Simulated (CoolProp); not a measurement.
Vapour pressure (kPa) of CF3OCH3 (HFE-143m): the reference equation beside estimates from Tc = 377.9 K, pc = 3645 kPa, ω = 0.289. Clausius-Clapeyron is anchored at 294 K with a constant enthalpy of vaporisation of 18.15 kJ/mol.

Model: reference Helmholtz-energy equation of state, Akasaka 2012, in CoolProp.

```
T (K)  reference  Lee-Kesler  Clausius-Clapeyron  van der Waals  Redlich-Kwong  Soave-Redlich-Kwong  Peng-Robinson
-----  ---------  ----------  ------------------  -------------  -------------  -------------------  -------------
278.9      313.3       315.5               339.6          951.7          490.3                315.5          312.8
286.4      401.0       404.3               416.9           1083          602.0                404.7          400.5
294        507.7       512.1               507.7           1226          732.3                513.4          507.3
301.6      634.5       639.9               612.2           1382          881.0                642.8          634.6
309.1      781.5       787.9               729.8           1547           1047                793.0          782.5
316.7      955.2       962.2               864.6           1726           1236                970.6          957.5
324.2       1153        1161                1014           1915           1444                 1173           1158
331.8       1384        1391                1183           2120           1677                 1409           1391
339.3       1643        1651                1369           2334           1931                 1673           1654
346.9       1942        1950                1576           2564           2213                 1977           1957
354.4       2276        2285                1800           2805           2517                 2314           2295
362         2659        2669                2049           3062           2852                 2697           2681
```

Absolute difference from the reference over all 12 rows, mean and median: Lee-Kesler 0.6 and 0.7 %, Clausius-Clapeyron 11.5 and 10.8 %, van der Waals 87.0 and 73.4 %, Redlich-Kwong 29.1 and 27.3 %, Soave-Redlich-Kwong 1.5 and 1.5 %, Peng-Robinson 0.4 and 0.3 %.
